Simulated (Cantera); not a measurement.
What does this Cantera script print?

```python
import numpy as np
import cantera as ct

gas_names = """
    CL2 Li
""".split()
cond_names = """
    LiCL(s) LiCL(L)
""".split()


# ... load() reads the species with a 1 bar reference pressure and builds the phases ...
species = {s.name: s for s in load("nasa_gas.yaml", gas_names) + load("nasa_condensed.yaml", cond_names)}
# Each term lists the table entries of one substance; the one whose range holds T is used.
reactions = {
    'Cl2(g) + 2 Li(g) = 2 LiCl':
        [(-1, ['CL2']), (-2, ['Li']), (2, ['LiCL(s)', 'LiCL(L)'])],
}


def pick(names, T):
    return next(species[n] for n in names if species[n].thermo.min_temp <= T <= species[n].thermo.max_temp)


results = []
for label, terms in reactions.items():
    print(label)
    print("     T/K   dH/kJ  dS/(J/K)   dG/kJ   log10 K")
    for T in [1248, 1298, 1348, 1398, 1448, 1498, 1548, 1598, 1648, 1698]:
        used = [(nu, pick(names, T)) for nu, names in terms]
        dH = sum(nu * s.thermo.h(T) for nu, s in used) / 1e6
        dS = sum(nu * s.thermo.s(T) for nu, s in used) / 1e3
        dG = dH - T * dS / 1e3
        logK = -dG * 1e6 / (ct.gas_constant * T * np.log(10))
        results.append((label, T, dH, dS, dG, logK, [s.name for _, s in used]))
        print(f"{T:8g} {dH:8.1f} {dS:8.1f} {dG:8.1f} {logK:8.2f}")
```

Output:

```
Cl2(g) + 2 Li(g) = 2 LiCl
     T/K   dH/kJ  dS/(J/K)   dG/kJ   log10 K
    1248  -1058.9   -287.4   -700.3    29.31
    1298  -1056.7   -285.6   -686.0    27.61
    1348  -1054.6   -284.0   -671.7    26.03
    1398  -1052.5   -282.5   -657.6    24.57
    1448  -1050.5   -281.1   -643.5    23.21
    1498  -1048.5   -279.7   -629.5    21.95
    1548  -1046.6   -278.5   -615.5    20.77
    1598  -1044.7   -277.3   -601.6    19.67
    1648  -1042.8   -276.1   -587.8    18.63
    1698  -1041.1   -275.1   -574.0    17.66
```

Source: NASA polynomial tables (part measured, part estimated), evaluated in Cantera. Condensed species are held in their standard states even where they would react or evaporate.
